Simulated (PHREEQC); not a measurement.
A solution holds 0.062 mol NaAsO2 per kg of water, at 25 °C. Closed to the air; pH follows from the charge balance.

Equilibrium calculation in PHREEQC: ion-association model, wateq4f.dat.

No solid was allowed to form.

Q: What pH does the model give?

A: pH 10.87.

Q: In which forms is As present?

A: H2AsO3- 98 %, H3AsO3 1.5 % of the As.

Complexes and solids missing from the database can't appear.
